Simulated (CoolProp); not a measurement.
Model: reference Helmholtz-energy equation of state, Akasaka 2012, in CoolProp.

Problem. For CF3OCH3 (HFE-143m), give the phase and the cp (kJ/(kg K)), isothermal compressibility (1/MPa), fugacity coefficient at 146.85 °C and 6690 kPa.

Solution. 
- 146.85 °C and 6690 kPa: supercritical; cp 2.43, isothermal compressibility 0.256, fugacity coefficient 0.589
